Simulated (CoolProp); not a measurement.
Saturation properties of CF3OCH3 (HFE-143m).

Model: reference Helmholtz-energy equation of state, Akasaka 2012, in CoolProp.

```csv
T (°C),p (MPa),liquid density (kg/m³),vapour density (kg/m³),enthalpy of vaporisation (kJ/kg),liquid cp (kJ/(kg K))
21.75,0.5216,1103,24.92,180.7,1.462
25.25,[?],[?],27.65,177.7,1.475
28.65,0.6381,1080,30.53,174.6,1.489
32.05,0.7022,[?],33.66,[?],1.504
35.55,0.7731,1055,37.17,168.2,1.520
38.95,0.8470,[?],40.87,[?],1.537
42.35,0.9260,1030,44.89,161.5,1.556
45.85,1.013,1017,49.40,157.8,1.576
49.25,1.103,1003,54.17,154.1,1.599
52.75,1.202,989.1,59.52,150.2,1.624
56.15,1.304,974.6,65.20,146.2,1.651
59.55,1.413,959.6,71.41,142.0,1.682
63.05,1.532,943.4,78.42,137.5,1.718
66.45,[?],927.0,85.91,133.0,1.759
69.85,[?],909.7,94.18,128.1,1.805
```

### Question
Complete the blanks.

### Answer

- 25.25, p (MPa): 0.5785
- 25.25, liquid density (kg/m³): 1091
- 32.05, liquid density (kg/m³): 1068
- 32.05, enthalpy of vaporisation (kJ/kg): 171.5
- 38.95, liquid density (kg/m³): 1043
- 38.95, enthalpy of vaporisation (kJ/kg): 164.9
- 66.45, p (MPa): 1.654
- 69.85, p (MPa): 1.784

It boils at -23.6 °C under 1 atm.
